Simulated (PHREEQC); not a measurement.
Make-up at 25 °C: 0.0038 mol/kgw SrCl2, 0.0068 mol/kgw Na2SO4, 0.0021 mol/kgw NaCl and 0.00011 mol/kgw HF. Closed to the air; pH follows from the charge balance.

Computed with PHREEQC (ion-association model, wateq4f.dat).

No solid was allowed to form.

### Question
What pH, ionic strength does the model give?

### Answer
pH 4.17; ionic strength 0.0299 mol/kgw.

### Question
In which forms is F present?

### Answer
F- 92 %, HF 7.9 %, NaF 0.6 % of the F.

The solution is supersaturated, for example in Celestite, so a real one may precipitate; this is no full list. Species that the database lacks are ignored.
